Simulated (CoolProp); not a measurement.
A single-stage vapour-compression cycle with R1234yf: evaporating at 325.15 K (dew point), condensing at 351.15 K (bubble point), superheat 8 K, subcooling 2 K, compressor efficiency 0.7, no pressure losses. Each further row changes one setting.

Values from CoolProp's reference Helmholtz-energy equation of state, Lemmon 2022.

| case | cooling COP | pressure ratio | discharge temperature (K) | refrigerating effect (kJ/kg) | volumetric capacity (kJ/m³) |
|---|---|---|---|---|---|
| as stated | 6.34 | 1.77 | 361.4 | 90.3 | 6740 |
| evaporating temperature 330.15 K | … | 1.58 | 361.1 | 92.8 | 7880 |
| condensing temperature 346.15 K | 8.43 | 1.60 | 355.9 | 99.2 | 7400 |
| subcooling 7 K | 7.00 | 1.77 | 361.4 | 99.7 | 7440 |
| superheat 18 K | 6.60 | 1.77 | 370.5 | 102 | … |
| compressor efficiency 0.6 | … | 1.77 | 363.0 | 90.3 | 6740 |

Fill in the missing entries.


- evaporating temperature 330.15 K, cooling COP: 8.24
- superheat 18 K, volumetric capacity (kJ/m³): 7100
- compressor efficiency 0.6, cooling COP: 5.44
